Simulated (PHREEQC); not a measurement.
Part of a PHREEQC output (ion-association model, wateq4f.dat) (species under 1e-09 mol/kgw left out):

```
Initial solution 1.

-----------------------------Solution composition------------------------------

	Elements           Molality       Moles

	C(4)              1.067e-05   1.067e-05  Equilibrium with CO2(g)
	Cl                2.200e-02   2.200e-02
	Na                2.200e-02   2.200e-02
	S(6)              1.600e-03   1.600e-03
	Se(6)             6.200e-03   6.200e-03

----------------------------Description of solution----------------------------

                                       pH  =   1.934      Charge balance
                                       pe  =   4.000
                        Activity of water  =   0.999
                 Ionic strength (mol/kgw)  =   4.115e-02
                       Mass of water (kg)  =   1.000e+00
                 Total alkalinity (eq/kg)  =  -1.560e-02
                       Total CO2 (mol/kg)  =   1.067e-05
                       Temperature (°C)  =  25.00
                  Electrical balance (eq)  =   5.702e-15
 Percent error, 100*(Cat-|An|)/(Cat+|An|)  =   0.00
                               Iterations  =   8
                                  Total H  = 1.110280e+02
                                  Total O  = 5.553744e+01

----------------------------Distribution of species----------------------------

                                               Log       Log       Log    mole V
   Species          Molality    Activity  Molality  Activity     Gamma  cm³/mol

   H+              1.352e-02   1.165e-02    -1.869    -1.934    -0.065      0.00
   H2O             5.551e+01   9.989e-01     1.744    -0.000     0.000     18.07
C(4)          1.067e-05
   CO2             1.066e-05   1.077e-05    -4.972    -4.968     0.004     (0)
Cl            2.200e-02
   Cl-             2.200e-02   1.816e-02    -1.658    -1.741    -0.083     (0)
Na            2.200e-02
   Na+             2.195e-02   1.832e-02    -1.659    -1.737    -0.079     (0)
   NaSO4-          4.969e-05   4.171e-05    -4.304    -4.380    -0.076     (0)
S(6)          1.600e-03
   SO4-2           9.320e-04   4.543e-04    -3.031    -3.343    -0.312     (0)
   HSO4-           6.183e-04   5.147e-04    -3.209    -3.288    -0.080     (0)
   NaSO4-          4.969e-05   4.171e-05    -4.304    -4.380    -0.076     (0)
Se(6)         6.200e-03
   SeO4-2          4.743e-03   2.276e-03    -2.324    -2.643    -0.319     (0)
   HSeO4-          1.457e-03   1.212e-03    -2.837    -2.916    -0.080     (0)

------------------------------Saturation indices-------------------------------

  Phase               SI** log IAP   log K(298 K,   1 atm)

  CO2(g)           -3.50     -4.97   -1.47  CO2
  H2(g)           -11.87    -15.02   -3.15  H2
  H2O(g)           -1.51     -0.00    1.51  H2O
  Halite           -5.06     -3.48    1.58  NaCl
  Mirabilite       -5.71     -6.82   -1.11  Na2SO4:10H2O
  Nahcolite       -10.58    -11.12   -0.55  NaHCO3
  Natron          -19.95    -21.26   -1.31  Na2CO3:10H2O
  O2(g)           -59.45    -62.35   -2.89  O2
  Thenardite       -6.64     -6.82   -0.18  Na2SO4
  Thermonatrite   -21.38    -21.26    0.12  Na2CO3:H2O
  Trona           -31.59    -32.38   -0.80  NaHCO3:Na2CO3:2H2O

**For a gas, SI = log10(fugacity). Fugacity = pressure * phi / 1 atm.
  For ideal gases, phi = 1.
```

Problem. What share of the Se does its main species hold, and what mean charge does dissolved Se carry?

Solution. SeO4-2 holds 76 % of the Se; over all its species the charge per Se is -1.77.

This is a speciation only: nothing precipitates in the calculation. Rows of some solids may be left out of the saturation table. The pe isn't typed and stays at its default of 4, so the indices of metals, sulfur and redox gases mean little.
